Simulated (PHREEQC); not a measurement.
Part of a PHREEQC output (ion-association model, wateq4f.dat) (species under 1e-09 mol/kgw left out):

```
Initial solution 1.

-----------------------------Solution composition------------------------------

	Elements           Molality       Moles

	Al                1.400e-03   1.400e-03
	N(5)              4.200e-03   4.200e-03

----------------------------Description of solution----------------------------

                                       pH  =   4.021      Charge balance
                                       pe  =   4.000
                        Activity of water  =   1.000
                 Ionic strength (mol/kgw)  =   8.199e-03
                       Mass of water (kg)  =   1.000e+00
                 Total alkalinity (eq/kg)  =   1.337e-12
                       Temperature (°C)  =  25.00
                  Electrical balance (eq)  =   1.421e-11
 Percent error, 100*(Cat-|An|)/(Cat+|An|)  =   0.00
                               Iterations  =  10
                                  Total H  = 1.110126e+02
                                  Total O  = 5.551892e+01

----------------------------Distribution of species----------------------------

                                               Log       Log       Log    mole V
   Species          Molality    Activity  Molality  Activity     Gamma  cm³/mol

   H+              1.036e-04   9.526e-05    -3.985    -4.021    -0.036      0.00
   H2O             5.551e+01   9.999e-01     1.744    -0.000     0.000     18.07
Al            1.400e-03
   Al+3            1.302e-03   6.121e-04    -2.885    -3.213    -0.328     (0)
   AlOH+2          9.206e-05   6.382e-05    -4.036    -4.195    -0.159     (0)
   Al(OH)2+        5.754e-06   5.250e-06    -5.240    -5.280    -0.040     (0)
   Al(OH)3         8.104e-09   8.119e-09    -8.091    -8.090     0.001     (0)
N(5)          4.200e-03
   NO3-            4.200e-03   3.809e-03    -2.377    -2.419    -0.042     (0)

------------------------------Saturation indices-------------------------------

  Phase               SI** log IAP   log K(298 K,   1 atm)

  Al(OH)3(a)       -1.95      8.85   10.80  Al(OH)3
  Boehmite          0.27      8.85    8.58  AlOOH
  Diaspore          1.97      8.85    6.88  AlOOH
  Gibbsite          0.74      8.85    8.11  Al(OH)3
  H2(g)           -16.04    -19.19   -3.15  H2
  H2O(g)           -1.51     -0.00    1.51  H2O
  O2(g)           -51.10    -54.00   -2.89  O2

**For a gas, SI = log10(fugacity). Fugacity = pressure * phi / 1 atm.
  For ideal gases, phi = 1.
```

What share of the Al does its main species hold, and what mean charge does dissolved Al carry?

Al+3 holds 93 % of the Al; over all its species the charge per Al is 2.93.

This is a speciation only: nothing precipitates in the calculation. Examples of supersaturated solids here: Gibbsite (slow to form), Boehmite (slow to form). Others may be too. Rows of some solids may be left out of the saturation table. The pe isn't typed and stays at its default of 4, so the indices of metals, sulfur and redox gases mean little.
